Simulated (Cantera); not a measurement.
A closed system holds: 1 mol SiC, 0.015 mol CO2, 18 mol N2, at 1625 °C and 10.0 mbar.

Equilibrium computed with Cantera from the NASA thermochemical tables; the gas is ideal and each condensed phase is pure. Candidate condensed phases: C, Si, SiC, SiO2, Si2N2O, Si3N4; 34 gas species. Kinetics and transport are ignored.

Base state: N2 0.998, CO 0.00138, SiO 0.000286, Si 0.000243 (mole fractions); condensed: SiC(s).

Task: What changes in the equilibrium state with this change: SiC replaced by Si3N4?

Result: 
| species | before | after |
|---|---|---|
| N2 | 0.998 | 0.997 |
| SiO | 0.000286 | 0.00126 |
| Si | 0.000243 | 0.00123 |
| CO | 0.00138 | 0.000236 |
| Si2N | 2.33e-6 | 5.99e-5 |
| Si2C | 4.22e-6 | 2.14e-5 |
| SiN | 8.15e-6 | 4.13e-5 |
| SiC(s), mol | 0.990 | 0.00984 |
| Si(l), mol | 0 | 2.94 |
Mutual solubility and eutectic melting of coexisting phases are not modelled. The tables' values for SiN are old estimates; treat these amounts as uncertain.
